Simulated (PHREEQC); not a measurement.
PHREEQC input (ion-association model, phreeqc.dat):

```
SOLUTION 1
  temp 25
  units mol/kgw
  pH 7 charge
  F 0.001296
  N(-3) 0.000132
  Si 4.1e-05
END
```

Output (species under 1e-10 mol/kgw left out):

```
Initial solution 1.

-----------------------------Solution composition------------------------------

	Elements           Molality       Moles

	F                 1.296e-03   1.296e-03
	N(-3)             1.320e-04   1.320e-04
	Si                4.100e-05   4.100e-05

----------------------------Description of solution----------------------------

                                       pH  =   3.250      Charge balance
                                       pe  =   4.000
    Specific Conductance (µS/cm,  25°C)  = 246
                        Density (g/cm³)  =   0.99706
                               Volume (L)  =   1.00298
                        Activity of water  =   1.000
                 Ionic strength (mol/kgw)  =   7.122e-04
                       Mass of water (kg)  =   1.000e+00
                 Total alkalinity (eq/kg)  =  -1.164e-03
                       Temperature (°C)  =  25.00
                  Electrical balance (eq)  =  -7.790e-17
 Percent error, 100*(Cat-|An|)/(Cat+|An|)  =  -0.00
                               Iterations  =   9
                                  Total H  = 1.110143e+02
                                  Total O  = 5.550638e+01

----------------------------Distribution of species----------------------------

                                               Log       Log       Log    mole V
   Species          Molality    Activity  Molality  Activity     Gamma  cm³/mol

   H+              5.795e-04   5.629e-04    -3.237    -3.250    -0.013      0.00
   H2O             5.551e+01   1.000e+00     1.744    -0.000     0.000     18.07
F             1.296e-03
   F-              7.084e-04   6.872e-04    -3.150    -3.163    -0.013     -1.32
   HF              5.800e-04   5.801e-04    -3.237    -3.236     0.000     12.50
   HF2-            1.577e-06   1.530e-06    -5.802    -5.815    -0.013     22.06
   SiF6-2          7.271e-07   6.448e-07    -6.138    -6.191    -0.052     42.55
N(-3)         1.320e-04
   NH4+            1.320e-04   1.280e-04    -3.879    -3.893    -0.013     17.96
   NH3             1.296e-10   1.296e-10    -9.887    -9.887     0.000     24.42
Si            4.100e-05
   H4SiO4          4.027e-05   4.028e-05    -4.395    -4.395     0.000     52.08
   SiF6-2          7.271e-07   6.448e-07    -6.138    -6.191    -0.052     42.55

------------------------------Saturation indices-------------------------------

  Phase               SI** log IAP   log K(298 K,   1 atm)

  Chalcedony       -0.84     -4.39   -3.55  SiO2
  H2(g)           -14.55    -17.65   -3.10  H2
  H2O(g)           -1.50     -0.00    1.50  H2O
  NH3(g)          -11.68     -9.89    1.80  NH3
  O2(g)           -54.19    -57.08   -2.89  O2
  Quartz           -0.41     -4.39   -3.98  SiO2
  SiO2(a)          -1.68     -4.39   -2.71  SiO2

**For a gas, SI = log10(fugacity). Fugacity = pressure * phi / 1 atm.
  For ideal gases, phi = 1.
```

Precipitation was switched off in this run. Species that the database lacks are ignored. SiF6-2 is the database's only silicon fluoride. Rows of some solids may be left out of the saturation table. The pe isn't typed and stays at its default of 4, so the indices of metals, sulfur and redox gases mean little.
